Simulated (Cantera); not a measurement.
A closed system holds: 1 mol SiC, 0.53 mol CO₂, 28 mol N₂, equilibrated at 1548 K.

Equilibrium computed with Cantera from the NASA thermochemical tables; the gas is ideal and each condensed phase is pure. Candidate condensed phases: C, Si, SiC, SiO₂, Si₂N₂O, Si₃N₄; 34 gas species. Kinetics and transport are ignored.

Question: At 0.165 Torr, list the 4 most abundant gas species with their mole fractions, and the condensed phases.

Answer: N₂ 0.964, CO 0.0274, SiO 0.00911, Si 1.49e-5. Condensed: SiC(s).
